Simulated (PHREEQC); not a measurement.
PHREEQC input (Pitzer model, pitzer.dat):

```
SOLUTION 1
  temp 25
  units mol/kgw
  pH 7 charge
  K 4.1
  B 0.0252
  Na 0.0126
SOLUTION 2
  temp 25
  units mol/kgw
  pH 7 charge
  Cl 0.104239
  Na 3.9e-05
  Mg 0.0046
END
SELECTED_OUTPUT 1
  -reset false
  -pH true
  -pe true
  -ionic_strength true
  -water true
  -totals B Cl K Mg Na
  -molalities H+ Na+ K+ Mg+2 Cl- B(OH)3 OH- B(OH)4- B3O3(OH)4- B4O5(OH)4-2
    MgB(OH)4+ MgOH+
  -equilibrium_phases Bischofite Brucite Carnallite Halite Sylvite Borax Boric_acid,s KB5O8:4H2O K2B4O7:4H2O NaBO2:4H2O
    NaB5O8:5H2O Teepleite MgCl2_4H2O
PRINT
  -reset false
MIX 1
  1 1
  2 0
EQUILIBRIUM_PHASES 1
  Bischofite 0 0
  Brucite 0 0
  Carnallite 0 0
  Halite 0 0
  Sylvite 0 0
  Borax 0 0
  Boric_acid,s 0 0
  KB5O8:4H2O 0 0
  K2B4O7:4H2O 0 0
  NaBO2:4H2O 0 0
  NaB5O8:5H2O 0 0
  Teepleite 0 0
  MgCl2_4H2O 0 0
END
# ... the last block is repeated for the other 10 points of share of solution B
```

Selected output (columns that matter, 11 of 11 rows; share of solution B added in front):

```
share of solution B	pH	mu	B	Cl	K	Mg	Na	m_H+	m_Na+	m_K+	m_Mg+2	m_Cl-	m_OH-	Brucite
0	15.049	4.1126	0.0252	0	4.1	0	0.0126	4.391e-15	0.0126	4.1	0	0	4.0874	0
0.1	14.922	3.7007	0.022676	0.010422	3.6894	1.4432e-09	0.011342	5.4241e-15	0.011342	3.6894	9.6716e-11	0.010422	3.6676	0.00046
0.2	14.792	3.289	0.020153	0.020841	3.2789	1.742e-09	0.010084	6.7106e-15	0.010084	3.2789	1.2475e-10	0.020841	3.248	0.00092
0.3	14.659	2.8773	0.017631	0.031256	2.8685	2.113e-09	0.0088272	8.3339e-15	0.0088272	2.8685	1.6083e-10	0.031256	2.8285	0.00138
0.4	14.52	2.4659	0.01511	0.041667	2.4583	2.5836e-09	0.0075704	1.0426e-14	0.0075704	2.4583	2.0797e-10	0.041667	2.4091	0.00184
0.5	14.372	2.0546	0.012589	0.052075	2.0482	3.2006e-09	0.0063141	1.3213e-14	0.0063141	2.0482	2.7149e-10	0.052075	1.9899	0.0023
0.6	14.209	1.6434	0.01007	0.062479	1.6383	4.0557e-09	0.0050582	1.7137e-14	0.0050582	1.6383	3.6232e-10	0.062479	1.5708	0.00276
0.7	14.019	1.2323	0.007551	0.07288	1.2285	5.3621e-09	0.0038027	2.3222e-14	0.0038027	1.2285	5.0856e-10	0.07288	1.1519	0.00322
0.8	13.776	0.82143	0.0050331	0.083277	0.81888	7.7921e-09	0.0025477	3.4639e-14	0.0025477	0.81888	8.1217e-10	0.083277	0.73312	0.00368
0.9	13.376	0.41066	0.0025161	0.093671	0.40937	1.5497e-08	0.0012931	7.0074e-14	0.0012931	0.40937	2.0909e-09	0.093671	0.31448	0.00414
1	1.1084	0.10884	0	0.10424	0	0.0046	3.9e-05	0.095	3.9e-05	0	0.0046	0.10424	1.8666e-13	0
```

Complexes and solids missing from the database can't appear. In brines, pH and single-ion activities rest on the MacInnes convention.
